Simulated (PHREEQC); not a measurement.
# Nickel, zinc or cadmium bath

Consider water at 5.9 °C with 0.00063 mol CdCl2, 0.0039 mol KCl and 0.0048 mol FeSO4 per kg of water. Closed to the air; pH follows from the charge balance.

Model: ion-association model, phreeqc.dat, run in PHREEQC.

Problem. Give the saturation index SI = log(IAP/K) of Sylvite (KCl), Melanterite (FeSO4:7H2O), before anything precipitates. Which could form?

Solution. Sylvite -5.63; Melanterite -2.78. All of them are undersaturated. (pH 6.38.)

Constants without temperature data keep their 25 °C values here.

A positive SI says that a solid can form, not how fast.
